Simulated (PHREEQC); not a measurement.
Part of a PHREEQC output (ion-association model, wateq4f.dat) (species under 1e-09 mol/kgw left out):

```
Initial solution 1.

-----------------------------Solution composition------------------------------

	Elements           Molality       Moles

	F                 2.494e-01   2.494e-01
	N(-3)             1.200e-01   1.200e-01

----------------------------Description of solution----------------------------

                                       pH  =   3.147      Charge balance
                                       pe  =   4.000
                        Activity of water  =   0.994
                 Ionic strength (mol/kgw)  =   1.209e-01
                       Mass of water (kg)  =   1.000e+00
                 Total alkalinity (eq/kg)  =  -1.294e-01
                       Temperature (°C)  =  25.00
                  Electrical balance (eq)  =  -1.173e-11
 Percent error, 100*(Cat-|An|)/(Cat+|An|)  =  -0.00
                               Iterations  =   8
                                  Total H  = 1.116218e+02
                                  Total O  = 5.550622e+01

----------------------------Distribution of species----------------------------

                                               Log       Log       Log    mole V
   Species          Molality    Activity  Molality  Activity     Gamma  cm³/mol

   H+              8.728e-04   7.136e-04    -3.059    -3.147    -0.087      0.00
   H2O             5.551e+01   9.944e-01     1.744    -0.002     0.000     18.07
F             2.494e-01
   F-              9.385e-02   7.011e-02    -1.028    -1.154    -0.127     (0)
   HF              7.297e-02   7.503e-02    -1.137    -1.125     0.012     (0)
   HF2-            2.702e-02   2.018e-02    -1.568    -1.695    -0.127     (0)
   H2F2            1.427e-02   1.467e-02    -1.846    -1.834     0.012     (0)
N(-3)         1.200e-01
   NH4+            1.200e-01   9.249e-02    -0.921    -1.034    -0.113     (0)
   NH3             7.386e-08   7.386e-08    -7.132    -7.132     0.000     (0)

------------------------------Saturation indices-------------------------------

  Phase               SI** log IAP   log K(298 K,   1 atm)

  H2(g)           -14.29    -17.44   -3.15  H2
  H2O(g)           -1.51     -0.00    1.51  H2O
  NH3(g)           -8.90     -7.13    1.77  NH3
  O2(g)           -54.61    -57.50   -2.89  O2

**For a gas, SI = log10(fugacity). Fugacity = pressure * phi / 1 atm.
  For ideal gases, phi = 1.
```

### Question
What share of the F does its main species hold, and what mean charge does dissolved F carry?

### Answer
F- holds 38 % of the F; over all its species the charge per F is -0.48.

No solid was allowed to form. Complexes and solids missing from the database can't appear. wateq4f.dat counts part of the HF as a dimer, H2F2, which phreeqc.dat doesn't know; its constant is uncertain. Rows of some solids may be left out of the saturation table. The pe isn't typed and stays at its default of 4, so the indices of metals, sulfur and redox gases mean little.
